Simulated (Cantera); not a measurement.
Cantera run, input and output.

```python
import numpy as np
import cantera as ct

gas = ct.Solution("gri30.yaml")
gas.TPX = 1198, 900000, {'C2H4': 0.0048, 'O2': 0.0082, 'N2': 1}
reactor = ct.IdealGasConstPressureReactor(gas, energy="off", clone=False)
net = ct.ReactorNet([reactor])
net.rtol, net.atol = 1e-08, 1e-18
show = ['C2H4', 'O2', 'OH', 'N2O', 'C2H6', 'CH4']
times = np.geomspace(0.0003, 40, 13)

steps = ct.SolutionArray(gas, extra=["t"])
rows = []
print(f"{'t/s':>10s}{'T/K':>9s}{'P/Pa':>11s}" + "".join(f"{s:>11s}" for s in show))
for t in times:
    while net.time < t:
        t_next = net.step()
        steps.append(gas.state, t=t_next)
    rows.append([np.interp(t, steps.t, y) for y in (steps.T, steps.P, *steps(*show).X.T)])
    print(f"{t:10.3e}{rows[-1][0]:9.1f}{rows[-1][1]:11.4g}" + "".join(f"{x:11.3e}" for x in rows[-1][2:]))
rate = np.gradient(steps.T, steps.t)
print("integrator steps:", len(steps.t))
if steps.T.max() > steps.T[0] + 200:
    print(f"time of steepest temperature rise: {steps.t[rate.argmax()]:.4e} s")
gas.TPX = 1198, 900000, {'C2H4': 0.0048, 'O2': 0.0082, 'N2': 1}
gas.equilibrate("TP")
print(f"equilibrium (TP): T = {gas.T:.1f} K  " + "  ".join(f"{s} {gas[s].X[0]:.3e}" for s in show))
```

Output:

```
       t/s      T/K       P/Pa       C2H4         O2         OH        N2O       C2H6        CH4
 3.000e-04   1198.0      9e+05  4.738e-03  8.095e-03  1.030e-12  8.307e-15  6.411e-16  3.448e-11
 8.020e-04   1198.0      9e+05  4.738e-03  8.095e-03  3.676e-11  2.881e-13  1.079e-12  1.808e-09
 2.144e-03   1198.0      9e+05  1.702e-03  3.952e-03  1.536e-06  1.310e-08  6.105e-05  3.284e-04
 5.733e-03   1198.0      9e+05  6.517e-04  1.725e-03  2.506e-07  2.603e-08  3.277e-05  4.356e-04
 1.533e-02   1198.0      9e+05  3.081e-04  8.021e-04  6.029e-08  3.427e-08  1.589e-05  4.368e-04
 4.097e-02   1198.0      9e+05  1.678e-04  3.545e-04  1.417e-08  3.679e-08  7.979e-06  4.205e-04
 1.095e-01   1198.0      9e+05  1.048e-04  1.478e-04  3.607e-09  3.248e-08  3.907e-06  4.150e-04
 2.929e-01   1198.0      9e+05  7.178e-05  5.765e-05  1.080e-09  2.171e-08  1.744e-06  4.175e-04
 7.830e-01   1198.0      9e+05  5.311e-05  2.077e-05  3.793e-10  8.154e-09  7.206e-07  4.210e-04
 2.093e+00   1198.0      9e+05  4.281e-05  6.610e-06  1.522e-10  7.732e-10  2.927e-07  4.233e-04
 5.596e+00   1198.0      9e+05  3.768e-05  1.578e-06  7.519e-11  1.430e-11  1.375e-07  4.246e-04
 1.496e+01   1198.0      9e+05  3.607e-05  1.412e-07  5.450e-11  7.850e-13  9.878e-08  4.259e-04
 4.000e+01   1198.0      9e+05  3.722e-05  3.871e-10  5.157e-11  2.696e-15  1.020e-07  4.289e-04
integrator steps: 2302
equilibrium (TP): T = 1198.0 K  C2H4 2.050e-15  O2 6.821e-18  OH 2.440e-11  N2O 2.892e-16  C2H6 1.648e-17  CH4 1.115e-08
```

Computed with Cantera and GRI-Mech 3.0 (53 species, 325 reactions). GRI-Mech 3.0 was tuned for natural gas; its chemistry of ethylene as a main component is partial and can be far from experiment.
